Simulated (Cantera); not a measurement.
Reactions in the system B-Cl-H-N

Cantera with NASA thermochemical tables; ideal gases at 1 bar, condensed phases pure. Values are per mole of reaction as written; species without (g) are pure solids or liquids, kept so even where they would boil at 1 bar.

2 B + 6 NH4Cl ⇌ 12 H2(g) + 2 BCl3(g) + 3 N2(g)

| T (K) | ΔH° (kJ) | ΔS° (J/K) | ΔG° (kJ) | log10 K |
|---|---|---|---|---|
| 423 | 1076.7 | 2129.6 | 175.9 | -21.72 |
| 448 | 1074.0 | 2123.5 | 122.7 | -14.31 |
| 473 | 1049.5 | 2069.9 | 70.4 | -7.78 |
| 498 | 1049.9 | 2070.7 | 18.7 | -1.96 |
| 523 | 1049.8 | 2070.6 | -33.1 | 3.31 |
| 548 | 1049.3 | 2069.7 | -84.9 | 8.09 |
| 573 | 1048.5 | 2068.2 | -136.6 | 12.45 |
